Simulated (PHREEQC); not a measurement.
A solution holds 0.66 mol/kgw MgSO4, 0.054 mol/kgw SrCl2 and 0.11 mol/kgw KBr, at 70 °C. It is in equilibrium with CO2 at log p = -3.4 (atm). Otherwise closed; pH follows from the charge balance.

Model: ion-association model with all activity coefficients set to 1, phreeqc.dat, run in PHREEQC.

Precipitation was switched off in this run.

Task: Estimate the pH, ionic strength, activity of water.

Result: pH 5.72; ionic strength 0.356 mol/kgw; activity of water 0.982.

Task: In which forms is K present?

Result: K+ 85 %, KSO4- 15 % of the K.

Saturation is exceeded, for instance for Celestite; the values hold only as long as no solid forms. Species that the database lacks are ignored. Away from 25 °C the constants follow the database's enthalpies or fits; those with neither stay at their 25 °C values.
